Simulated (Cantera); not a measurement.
**Premixed flame**

A freely propagating, adiabatic, planar premixed flame of 2.72 % C₃H₈, 17.2 % O₂, 64.8 % N₂, 15.2 % H₂O, equivalence ratio 0.79, unburnt at 475 K and 120000 Pa; unity-Lewis-number transport, grid criteria slope 0.08 and curve 0.16, no radiation.

Model: GRI-Mech 3.0 (53 species, 325 reactions), integrated in Cantera. GRI-Mech 3.0 was tuned for natural gas; its chemistry of propane as a main component is partial and can be far from experiment. Unity Lewis numbers drop preferential diffusion, which matters most where H2 and H carry the flame. Burning velocities carry a grid error of a few per cent, more on coarse grids.

```json
[
 {"z (mm)": "-1.41", "T (K)": "476", "u (m/s)": "0.380", "x C₃H₈": "0.0272", "x O₂": "0.172", "x H₂O": "0.153", "x H₂O₂": "7.27e-8", "x HCO": "<1e-8", "x CH₂O": "2.54e-6"},
 {"z (mm)": "-0.942", "T (K)": "481", "u (m/s)": "0.383", "x C₃H₈": "0.0271", "x O₂": "0.172", "x H₂O": "0.153", "x H₂O₂": "3.58e-7", "x HCO": "<1e-8", "x CH₂O": "1.26e-5"},
 {"z (mm)": "-0.706", "T (K)": "496", "u (m/s)": "0.396", "x C₃H₈": "0.0266", "x O₂": "0.170", "x H₂O": "0.154", "x H₂O₂": "1.23e-6", "x HCO": "<1e-8", "x CH₂O": "4.41e-5"},
 {"z (mm)": "-0.471", "T (K)": "571", "u (m/s)": "0.457", "x C₃H₈": "0.0245", "x O₂": "0.163", "x H₂O": "0.159", "x H₂O₂": "5.08e-6", "x HCO": "<1e-8", "x CH₂O": "0.000195"},
 {"z (mm)": "-0.235", "T (K)": "889", "u (m/s)": "0.723", "x C₃H₈": "0.0152", "x O₂": "0.130", "x H₂O": "0.183", "x H₂O₂": "1.57e-5", "x HCO": "2.76e-8", "x CH₂O": "0.000688"},
 {"z (mm)": "-0.118", "T (K)": "1196", "u (m/s)": "0.987", "x C₃H₈": "0.00632", "x O₂": "0.0978", "x H₂O": "0.207", "x H₂O₂": "1.66e-5", "x HCO": "1.55e-6", "x CH₂O": "0.000827"},
 {"z (mm)": "0", "T (K)": "1524", "u (m/s)": "1.27", "x C₃H₈": "0.000274", "x O₂": "0.0623", "x H₂O": "0.231", "x H₂O₂": "2.13e-6", "x HCO": "1.85e-5", "x CH₂O": "0.000298"},
 {"z (mm)": "0.118", "T (K)": "1671", "u (m/s)": "1.39", "x C₃H₈": "3.08e-7", "x O₂": "0.0469", "x H₂O": "0.240", "x H₂O₂": "1.10e-6", "x HCO": "1.95e-6", "x CH₂O": "1.57e-5"},
 {"z (mm)": "0.235", "T (K)": "1736", "u (m/s)": "1.44", "x C₃H₈": "<1e-8", "x O₂": "0.0422", "x H₂O": "0.242", "x H₂O₂": "8.28e-7", "x HCO": "8.03e-8", "x CH₂O": "5.91e-7"},
 {"z (mm)": "0.471", "T (K)": "1804", "u (m/s)": "1.49", "x C₃H₈": "<1e-8", "x O₂": "0.0386", "x H₂O": "0.246", "x H₂O₂": "5.30e-7", "x HCO": "<1e-8", "x CH₂O": "<1e-8"},
 {"z (mm)": "0.942", "T (K)": "1857", "u (m/s)": "1.53", "x C₃H₈": "<1e-8", "x O₂": "0.0364", "x H₂O": "0.250", "x H₂O₂": "3.03e-7", "x HCO": "<1e-8", "x CH₂O": "<1e-8"},
 {"z (mm)": "1.88", "T (K)": "1886", "u (m/s)": "1.55", "x C₃H₈": "<1e-8", "x O₂": "0.0354", "x H₂O": "0.252", "x H₂O₂": "1.61e-7", "x HCO": "<1e-8", "x CH₂O": "<1e-8"},
 {"z (mm)": "3.77", "T (K)": "1898", "u (m/s)": "1.56", "x C₃H₈": "<1e-8", "x O₂": "0.0352", "x H₂O": "0.253", "x H₂O₂": "9.19e-8", "x HCO": "<1e-8", "x CH₂O": "<1e-8"}
]
```
x: mole fraction of selected species; z is measured from the peak of heat release.

| Quantity | Result |
|---|---|
| laminar burning velocity | 37.9 cm/s |
| thermal thickness | 0.471 mm |
| peak x(H₂O₂) | 1.80e-5 |
| peak x(HCO) | 1.86e-5 |
| peak x(CH₂O) | 0.000841 |
| grid points | 133 |
